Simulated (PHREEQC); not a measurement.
## Acid mine or pickling water (model solution)

A made-up water analysis in mg/L, 42 °C, pH 3.25, pe 12.7:

```json
[
 {"constituent": "Na", "mg/L": "103"},
 {"constituent": "K", "mg/L": "66.4"},
 {"constituent": "Ca", "mg/L": "154"},
 {"constituent": "Mg", "mg/L": "63.1"},
 {"constituent": "Cl", "mg/L": "43.4"},
 {"constituent": "S(6) as SO4", "mg/L": "912"},
 {"constituent": "Mn(2)", "mg/L": "0.191"},
 {"constituent": "Fe(3)", "mg/L": "0.395"},
 {"constituent": "Cu(2)", "mg/L": "10"}
]
```

Valence states are taken as typed.

All values are PHREEQC results (ion-association model, phreeqc.dat), not measurements.

Give the saturation index SI = log(IAP/K) of Jarosite-K (KFe3(SO4)2(OH)6), Gypsum (CaSO4:2H2O), Hematite (Fe2O3), Goethite (FeOOH), before anything precipitates. Which could form?

Jarosite-K +0.08; Gypsum -0.66; Hematite +9.98; Goethite +3.95. Supersaturated: Jarosite-K, Hematite, Goethite. (pH 3.25.)

At this temperature some constants are extrapolated from 25 °C, and those without enthalpy data are left unchanged.

A positive SI says that a solid can form, not how fast.
